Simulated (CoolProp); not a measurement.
A single-stage vapour-compression cycle with the fluid: evaporating at 319.15 K (dew point), condensing at 347.15 K (bubble point), superheat 5 K, subcooling 5 K, compressor efficiency 0.7, no pressure losses. The same conditions are run with several fluids, on thermodynamics alone (safety and materials aside).

Model: reference Helmholtz-energy equation of state of each fluid (chlorine: Thol 2021; n-pentane: Thol 2019; R407C: Lemmon 2003; acetone: Lemmon 2006; cis-2-butene: Lemmon 2005; R1234ze(Z): Akasaka 2019), in CoolProp. Blends and air are pseudo-pure fits.

Task: Rank chlorine, n-pentane, R407C, acetone, cis-2-butene, R1234ze(Z) by cooling COP, highest first.

Result: acetone (7.56), n-pentane (7.34), cis-2-butene (7.27), R1234ze(Z) (7.23), chlorine (6.96), R407C (5.10)

```
fluid         pressure ratio  discharge temperature (K)  refrigerating effect (kJ/kg)  volumetric capacity (kJ/m³)
------------  --------------  -------------------------  ----------------------------  ---------------------------
chlorine                1.83                      391.2                           209                         8450
n-pentane               2.24                      350.0                           302                         1200
R407C                   2.06                      368.6                           121                         9340
acetone                 2.54                      370.0                           468                          744
cis-2-butene            2.03                      358.0                           322                         2970
R1234ze(Z)              2.14                      356.8                           166                         2730
```
